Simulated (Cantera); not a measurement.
# Nitride etching: TiN + H2O + N2

Input: 1 mol TiN, 0.53 mol H2O, 7.7 mol N2, held at 1.33 mbar.

Cantera equilibrium calculation (NASA polynomials, part measured and part estimated; ideal gas, pure solids and liquids). Candidate condensed phases: H2O, Ti, TiN, TiO, TiO2, Ti2O3, Ti3O5, Ti4O7; 27 gas species. Mutual solubility and eutectic melting of coexisting phases are not modelled. TiN, TiO: taken at fixed stoichiometry. Condensed phases not in the tables: Magnéli phases beyond Ti4O7, solid solutions among these carbides, nitrides and lower oxides. Equilibrium is a limit: real reactors are often held back by kinetics, nucleation or transport.

| T (K) | x N2 | x H2 | x H | x TiO | x Ti | n TiN(s) | n Ti4O7(s) | n Ti3O5(s) | n Ti2O3(s) | n TiO(l) |
|---|---|---|---|---|---|---|---|---|---|---|
| 1073 | 0.937 | 0.0632 | 9.65e-8 | <1e-12 | <1e-12 | 0.697 | 0.0757 | 0 | 0 | 0 |
| 1173 | 0.937 | 0.0632 | 8.12e-7 | <1e-12 | <1e-12 | 0.682 | 0 | 0.106 | 0 | 0 |
| 1273 | 0.937 | 0.0632 | 4.91e-6 | <1e-12 | <1e-12 | 0.682 | 0 | 0.106 | 0 | 0 |
| 1373 | 0.937 | 0.0632 | 2.29e-5 | 9.63e-12 | <1e-12 | 0.682 | 0 | 0.106 | 0 | 0 |
| 1473 | 0.937 | 0.0630 | 8.70e-5 | 4.75e-10 | 1.07e-12 | 0.647 | 0 | 0 | 0.177 | 0 |
| 1573 | 0.937 | 0.0629 | 0.000279 | 1.37e-8 | 6.63e-11 | 0.647 | 0 | 0 | 0.177 | 0 |
| 1673 | 0.937 | 0.0626 | 0.000780 | 2.61e-7 | 2.50e-9 | 0.647 | 0 | 0 | 0.177 | 0 |
| 1773 | 0.936 | 0.0620 | 0.00194 | 3.52e-6 | 6.20e-8 | 0.647 | 0 | 0 | 0.177 | 0 |
| 1873 | 0.935 | 0.0607 | 0.00436 | 3.57e-5 | 1.09e-6 | 0.647 | 0 | 0 | 0.176 | 0 |
| 1973 | 0.932 | 0.0583 | 0.00892 | 0.000284 | 1.42e-5 | 0.646 | 0 | 0 | 0.176 | 0 |
| 2073 | 0.928 | 0.0534 | 0.0166 | 0.00160 | 0.000144 | 0.469 | 0 | 0 | 0 | 0.516 |
x: gas mole fraction; n: condensed amount in mol.

At 1073 K the condensed part is TiN(s) + Ti4O7(s). From 1173 K to 1373 K the condensed part is TiN(s) + Ti3O5(s). From 1473 K to 1973 K the condensed part is TiN(s) + Ti2O3(s). At 2073 K the condensed part is TiN(s) + TiO(l).
